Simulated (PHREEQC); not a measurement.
PHREEQC input (ion-association model, phreeqc.dat):

```
SOLUTION 1
  temp 25
  units mmol/kgw
  pH 7 charge
  N(5) 2.92
  Cu(2) 1.46
  Cl 0.074
  B 0.052
END
```

Output:

```
Initial solution 1.

-----------------------------Solution composition------------------------------

	Elements           Molality       Moles

	B                 5.200e-05   5.200e-05
	Cl                7.400e-05   7.400e-05
	Cu(2)             1.460e-03   1.460e-03
	N(5)              2.920e-03   2.920e-03

----------------------------Description of solution----------------------------

                                       pH  =   4.158      Charge balance
                                       pe  =   4.000
    Specific Conductance (µS/cm,  25°C)  = 373
                        Density (g/cm³)  =   0.99727
                               Volume (L)  =   1.00302
                        Activity of water  =   1.000
                 Ionic strength (mol/kgw)  =   4.453e-03
                       Mass of water (kg)  =   1.000e+00
                 Total alkalinity (eq/kg)  =  -7.400e-05
                       Temperature (°C)  =  25.00
                  Electrical balance (eq)  =   8.986e-12
 Percent error, 100*(Cat-|An|)/(Cat+|An|)  =   0.00
                               Iterations  =  11
                                  Total H  = 1.110127e+02
                                  Total O  = 5.551513e+01

----------------------------Distribution of species----------------------------

                                               Log       Log       Log    mole V
   Species          Molality    Activity  Molality  Activity     Gamma  cm³/mol

   H+              7.421e-05   6.951e-05    -4.130    -4.158    -0.028      0.00
   OH-             1.566e-10   1.456e-10    -9.805    -9.837    -0.032     -4.07
   H2O             5.551e+01   9.999e-01     1.744    -0.000     0.000     18.07
B             5.200e-05
   H3BO3           5.200e-05   5.205e-05    -4.284    -4.284     0.000     39.23
   H2BO3-          4.631e-10   4.309e-10    -9.334    -9.366    -0.031     (0)
Cl            7.400e-05
   Cl-             7.378e-05   6.863e-05    -4.132    -4.164    -0.031     18.11
   CuCl+           2.196e-07   2.044e-07    -6.658    -6.690    -0.031      0.66
   CuCl2           7.524e-12   7.532e-12   -11.124   -11.123     0.000     31.02
   CuCl3-          1.971e-18   1.834e-18   -17.705   -17.737    -0.031     (0)
   CuCl4-2         8.367e-25   6.308e-25   -24.077   -24.200    -0.123     (0)
Cu(2)         1.460e-03
   Cu+2            1.460e-03   1.106e-03    -2.836    -2.956    -0.120    -26.50
   CuCl+           2.196e-07   2.044e-07    -6.658    -6.690    -0.031      0.66
   CuOH+           1.711e-07   1.592e-07    -6.767    -6.798    -0.031     (0)
   Cu2(OH)2+2      1.478e-08   1.108e-08    -7.830    -7.955    -0.125     (0)
   Cu(OH)2         4.779e-09   4.784e-09    -8.321    -8.320     0.000     (0)
   CuCl2           7.524e-12   7.532e-12   -11.124   -11.123     0.000     31.02
   Cu(OH)3-        4.456e-18   4.147e-18   -17.351   -17.382    -0.031     (0)
   CuCl3-          1.971e-18   1.834e-18   -17.705   -17.737    -0.031     (0)
   CuCl4-2         8.367e-25   6.308e-25   -24.077   -24.200    -0.123     (0)
   Cu(OH)4-2       1.587e-26   1.190e-26   -25.799   -25.924    -0.125     (0)
H(0)          6.834e-20
   H2              3.417e-20   3.420e-20   -19.466   -19.466     0.000     28.61
N(5)          2.920e-03
   NO3-            2.920e-03   2.713e-03    -2.535    -2.567    -0.032     29.52
O(0)          0.000e+00
   O2              0.000e+00   0.000e+00   -53.449   -53.448     0.000     30.40

------------------------------Saturation indices-------------------------------

  Phase               SI** log IAP   log K(298 K,   1 atm)

  H2(g)           -16.36    -19.47   -3.10  H2
  H2O(g)           -1.50     -0.00    1.50  H2O
  O2(g)           -50.56    -53.45   -2.89  O2

**For a gas, SI = log10(fugacity). Fugacity = pressure * phi / 1 atm.
  For ideal gases, phi = 1.
```

Precipitation was switched off in this run. Complexes and solids missing from the database can't appear. Rows of some solids may be left out of the saturation table. The pe isn't typed and stays at its default of 4, so the indices of metals, sulfur and redox gases mean little.
